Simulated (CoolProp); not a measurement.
A single-stage vapour-compression cycle with the fluid: evaporating at 194.15 K (dew point), condensing at 220.15 K (bubble point), superheat 8 K, subcooling 0 K, compressor efficiency 0.85, no pressure losses. The same conditions are run with several fluids, on thermodynamics alone (safety and materials aside).

Values from CoolProp's reference Helmholtz-energy equation of state of each fluid (hydrogen chloride: Thol 2018; R143a: Lemmon and Jacobsen 2000; R13: Platzer 1990; CHF3 (R23): Penoncello 2003; R115: Lemmon 2016; propane: Lemmon 2009). The equations of Platzer and Polt are older, rougher fits.

```tsv
fluid	cooling COP	pressure ratio	discharge temperature (K)	refrigerating effect (kJ/kg)	volumetric capacity (kJ/m³)
hydrogen chloride	5.33	3.32	297.3	…	1260
R143a	5.67	4.55	…	…	187
R13	5.55	3.24	…	129	957
CHF3 (R23)	5.46	3.52	265.0	…	1090
R115	5.72	4.72	238.1	…	124
propane	5.71	…	256.1	416	153
```

Problem. Complete the blanks.

Solution. 
- hydrogen chloride, refrigerating effect (kJ/kg): 400
- R143a, discharge temperature (K): 253.4
- R143a, refrigerating effect (kJ/kg): 220
- R13, discharge temperature (K): 248.6
- CHF3 (R23), refrigerating effect (kJ/kg): 209
- R115, refrigerating effect (kJ/kg): 121
- propane, pressure ratio: 4.38
